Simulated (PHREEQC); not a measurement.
Part of a PHREEQC output (ion-association model, phreeqc.dat) (species under 1e-09 mol/kgw left out):

```
Initial solution 1.

-----------------------------Solution composition------------------------------

	Elements           Molality       Moles

	B                 3.200e-04   3.200e-04
	F                 1.858e-03   1.858e-03
	S(6)              1.900e-03   1.900e-03
	Si                4.300e-05   4.300e-05

----------------------------Description of solution----------------------------

                                       pH  =   2.452      Charge balance
                                       pe  =   4.000
    Specific Conductance (µS/cm,  20°C)  = 1340
                        Density (g/cm³)  =   0.99838
                               Volume (L)  =   1.00187
                        Activity of water  =   1.000
                 Ionic strength (mol/kgw)  =   5.319e-03
                       Mass of water (kg)  =   1.000e+00
                 Total alkalinity (eq/kg)  =  -5.658e-03
                       Temperature (°C)  =  20.00
                  Electrical balance (eq)  =  -1.499e-16
 Percent error, 100*(Cat-|An|)/(Cat+|An|)  =  -0.00
                               Iterations  =  11
                                  Total H  = 1.110190e+02
                                  Total O  = 5.551484e+01

----------------------------Distribution of species----------------------------

                                               Log       Log       Log    mole V
   Species          Molality    Activity  Molality  Activity     Gamma  cm³/mol

   H+              3.784e-03   3.529e-03    -2.422    -2.452    -0.030      0.00
   H2O             5.551e+01   9.999e-01     1.744    -0.000     0.000     18.05
B             3.200e-04
   H3BO3           2.926e-04   2.929e-04    -3.534    -3.533     0.001     38.83
   BF4-            1.905e-05   1.763e-05    -4.720    -4.754    -0.034     (0)
   BF3OH-          4.581e-06   4.240e-06    -5.339    -5.373    -0.034     (0)
   BF2(OH)2-       3.754e-06   3.475e-06    -5.425    -5.459    -0.034     (0)
   BF(OH)3-        3.432e-08   3.177e-08    -7.464    -7.498    -0.034     (0)
F             1.858e-03
   HF              1.389e-03   1.391e-03    -2.857    -2.857     0.001     12.26
   F-              3.107e-04   2.873e-04    -3.508    -3.542    -0.034     -1.35
   BF4-            1.905e-05   1.763e-05    -4.720    -4.754    -0.034     (0)
   SiF6-2          9.564e-06   7.061e-06    -5.019    -5.151    -0.132     42.38
   BF3OH-          4.581e-06   4.240e-06    -5.339    -5.373    -0.034     (0)
   BF2(OH)2-       3.754e-06   3.475e-06    -5.425    -5.459    -0.034     (0)
   HF2-            1.589e-06   1.470e-06    -5.799    -5.833    -0.034     21.85
   BF(OH)3-        3.432e-08   3.177e-08    -7.464    -7.498    -0.034     (0)
S(6)          1.900e-03
   SO4-2           1.525e-03   1.125e-03    -2.817    -2.949    -0.132     13.95
   HSO4-           3.748e-04   3.470e-04    -3.426    -3.460    -0.034     39.94
Si            4.300e-05
   H4SiO4          3.344e-05   3.348e-05    -4.476    -4.475     0.001     52.53
   SiF6-2          9.564e-06   7.061e-06    -5.019    -5.151    -0.132     42.38

------------------------------Saturation indices-------------------------------

  Phase               SI** log IAP   log K(293 K,   1 atm)

  Chalcedony       -0.86     -4.48   -3.61  SiO2
  H2(g)           -12.94    -16.03   -3.09  H2
  H2O(g)           -1.63     -0.00    1.63  H2O
  O2(g)           -59.10    -61.96   -2.85  O2
  Quartz           -0.42     -4.48   -4.06  SiO2
  SiO2(a)          -1.72     -4.48   -2.75  SiO2

**For a gas, SI = log10(fugacity). Fugacity = pressure * phi / 1 atm.
  For ideal gases, phi = 1.
```

Problem. What share of the B does its main species hold, and what mean charge does dissolved B carry?

Solution. H3BO3 holds 91 % of the B; over all its species the charge per B is -0.09.

No solid was allowed to form. SiF6-2 is the database's only silicon fluoride. Real BF4- forms and hydrolyses slowly; the run takes it at equilibrium. Rows of some solids may be left out of the saturation table. The pe isn't typed and stays at its default of 4, so the indices of metals, sulfur and redox gases mean little.
